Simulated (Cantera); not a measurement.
What does this Cantera script print?

```python
import numpy as np
import cantera as ct

gas_names = """
    O3 Ca
""".split()
cond_names = """
    Ca(a) Ca(b) Ca(L) CaO(s) CaO(L)
""".split()


# ... load() reads the species with a 1 bar reference pressure and builds the phases ...
species = {s.name: s for s in load("nasa_gas.yaml", gas_names) + load("nasa_condensed.yaml", cond_names)}
# Each term lists the table entries of one substance; the one whose range holds T is used.
reactions = {
    'O3(g) + 3 Ca = 3 CaO':
        [(-1, ['O3']), (-3, ['Ca(a)', 'Ca(b)', 'Ca(L)']), (3, ['CaO(s)', 'CaO(L)'])],
    '3 CaO = O3(g) + 3 Ca(g)':
        [(-3, ['CaO(s)', 'CaO(L)']), (1, ['O3']), (3, ['Ca'])],
}


def pick(names, T):
    return next(species[n] for n in names if species[n].thermo.min_temp <= T <= species[n].thermo.max_temp)


results = []
for label, terms in reactions.items():
    print(label)
    print("     T/K   dH/kJ  dS/(J/K)   dG/kJ   log10 K")
    for T in [1648, 1698, 1748, 1798, 1848, 1898, 1948, 1998]:
        used = [(nu, pick(names, T)) for nu, names in terms]
        dH = sum(nu * s.thermo.h(T) for nu, s in used) / 1e6
        dS = sum(nu * s.thermo.s(T) for nu, s in used) / 1e3
        dG = dH - T * dS / 1e3
        logK = -dG * 1e6 / (ct.gas_constant * T * np.log(10))
        results.append((label, T, dH, dS, dG, logK, [s.name for _, s in used]))
        print(f"{T:8g} {dH:8.1f} {dS:8.1f} {dG:8.1f} {logK:8.2f}")
```

It prints:

```
O3(g) + 3 Ca = 3 CaO
     T/K   dH/kJ  dS/(J/K)   dG/kJ   log10 K
    1648  -2069.3   -265.8  -1631.2    51.70
    1698  -2069.6   -266.0  -1618.0    49.77
    1748  -2069.8   -266.1  -1604.6    47.95
    1798  -2070.0   -266.2  -1591.3    46.23
    1848  -2070.3   -266.4  -1578.0    44.60
    1898  -2070.6   -266.6  -1564.7    43.06
    1948  -2070.9   -266.7  -1551.4    41.60
    1998  -2071.3   -266.9  -1538.0    40.21
3 CaO = O3(g) + 3 Ca(g)
     T/K   dH/kJ  dS/(J/K)   dG/kJ   log10 K
    1648   2523.5    521.5   1664.2   -52.75
    1698   2521.2    520.0   1638.1   -50.39
    1748   2518.8    518.7   1612.2   -48.17
    1798   2516.5    517.4   1586.3   -46.08
    1848   2514.2    516.1   1560.4   -44.11
    1898   2511.9    514.9   1534.7   -42.23
    1948   2509.6    513.7   1509.0   -40.46
    1998   2507.4    512.6   1483.3   -38.78
```

Cantera with NASA thermochemical tables; ideal gases at 1 bar, condensed phases pure. Condensed species are held in their standard states even where they would react or evaporate.
